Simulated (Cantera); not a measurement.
An adiabatic, constant-volume homogeneous reactor starts with 5.31 % C₂H₄, 19.9 % O₂, 74.8 % N₂, equivalence ratio 0.80, at 1625 K and 398 Torr.

Cantera simulation using GRI-Mech 3.0 (53 species, 325 reactions); the numbers are that mechanism's predictions, not measurements. GRI-Mech 3.0 was tuned for natural gas; its chemistry of ethylene as a main component is partial and can be far from experiment.

Predict: time of steepest temperature rise; temperature at 6.00 s; equilibrium temperature; x(O₂) at 6.00 s; x(HCO) at 6.00 s; x(NO) at 6.00 s.

time of steepest temperature rise: 39.8 µs
temperature at 6.00 s: 2878 K
equilibrium temperature: 2878 K
x(O₂) at 6.00 s: 0.0470 (gas-phase equilibrium 0.0470)
x(HCO) at 6.00 s: 4.62e-8 (gas-phase equilibrium 4.62e-8)
x(NO) at 6.00 s: 0.0183 (gas-phase equilibrium 0.0183)
